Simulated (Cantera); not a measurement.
A perfectly stirred reactor is fed with 0.229 % C2H4, 0.269 % O2, 99.5 % N2, equivalence ratio 2.6, at 1.01 bar; it is held at 1300 K, and followed from long to short residence time.

Model: GRI-Mech 3.0 (53 species, 325 reactions), integrated in Cantera. GRI-Mech 3.0 was tuned for natural gas; its chemistry of ethylene as a main component is partial and can be far from experiment.

One state of this run: x C2H4 = 0.00122; x O2 = 0.00182; x N2O = 1.63e-9; x HCO = 1.47e-7; x CO2 = 7.70e-5. x: mole fraction; the columns are a selection and need not sum to one.

Problem. Which value of τ (s) does it belong to?
A. 0.0037
B. 0.0015
C. 0.12
D. 0.00027

Solution. B, 0.0015
